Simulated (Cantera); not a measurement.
A Cantera script and its output.

```python
import numpy as np
import cantera as ct

gas = ct.Solution("gri30.yaml")
gas.TPX = 623, 100000, {'C2H6': 1, 'O2': 5.93, 'N2': 54}
inlet = ct.Reservoir(gas, clone=True)
gas.equilibrate("HP")  # start burning
reactor = ct.IdealGasConstPressureReactor(gas, energy="on", clone=False)
exhaust = ct.Reservoir(gas, clone=True)
tau = [0.091, 0.031, 0.011, 0.0037, 0.0013, 0.00043, 0.00015, 5.1e-05, 1.8e-05][0]
for a, b in ((inlet, reactor), (reactor, exhaust)):
    ct.MassFlowController(a, b, mdot=lambda t: reactor.mass / tau)
net = ct.ReactorNet([reactor])
show = ['C2H6', 'O2', 'HCN', 'C2H', 'H2', 'OH', 'NO2']

rows = []
print(f"{'tau/s':>10s}{'T/K':>9s}" + "".join(f"{s:>11s}" for s in show))
for tau in [0.091, 0.031, 0.011, 0.0037, 0.0013, 0.00043, 0.00015, 5.1e-05, 1.8e-05]:
    net.initial_time = 0.0
    net.advance(30 * tau)
    before = gas.X
    net.advance(40 * tau)
    drift = np.max(np.abs(gas.X - before) / (gas.X + 1e-9))
    rows.append([gas.T, *gas[show].X, drift])
    print(f"{tau:10.3e}{gas.T:9.1f}" + "".join(f"{x:11.3e}" for x in gas[show].X))
```

Result:

```
     tau/s      T/K       C2H6         O2        HCN        C2H         H2         OH        NO2
 9.100e-02   1305.1  8.143e-06  3.995e-02  9.675e-10  5.414e-11  5.796e-05  1.754e-04  5.055e-09
 3.100e-02   1296.1  1.738e-05  4.045e-02  1.646e-09  7.468e-11  1.259e-04  2.223e-04  2.552e-09
 1.100e-02   1275.3  4.207e-05  4.171e-02  4.019e-09  9.238e-11  2.905e-04  2.434e-04  1.451e-09
 3.700e-03    623.0  1.641e-02  9.732e-02 -4.124e-22 -2.039e-45 -1.076e-16  1.849e-25 -1.580e-20
 1.300e-03    623.0  1.641e-02  9.732e-02  8.318e-24  8.813e-47  2.170e-18  6.824e-26  3.187e-22
 4.300e-04    623.0  1.641e-02  9.732e-02  5.392e-26  5.039e-49  1.407e-20  2.434e-26  2.066e-24
 1.500e-04    623.0  1.641e-02  9.732e-02  3.406e-27  7.760e-51  8.885e-22  9.399e-27  1.305e-25
 5.100e-05    623.0  1.641e-02  9.732e-02  2.152e-28  1.941e-52  5.613e-23  3.211e-27  8.244e-27
 1.800e-05    623.0  1.641e-02  9.732e-02  1.359e-29  4.194e-54  3.547e-24  1.069e-27  5.208e-28
```

Detailed kinetics in Cantera: GRI-Mech 3.0 (53 species, 325 reactions).
